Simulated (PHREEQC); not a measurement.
Predominance of As at 25 °C: total As 4e-07 mol/kgw, S(6) 0.0014, in an inert sodium salt; pH is set by adding NaOH or an inert acid, and the ionic strength runs from 0.014 to 0.15 mol/kgw over the map. No CO2 enters from the air. The second axis is pe, inside the stability field of water, with full redox equilibrium. Solids allowed: Arsenolite, Orpiment, As_native, Realgar. Others were left out.  Each point names the form that holds most of the As.

Model: ion-association model, wateq4f.dat, run in PHREEQC.

Question: Which form predominates at each of these points? (1) pH 1, pe 18 (Eh 1.06 V); (2) pH 2, pe 6 (Eh 0.35 V); (3) pH 2, pe 4 (Eh 0.24 V).

Answer: (1) H3AsO4 (aq); (2) H3AsO3 (aq); (3) H3AsO3 (aq).

Phases and species missing from the database can't appear, and slow reactions may keep a real system off this map.
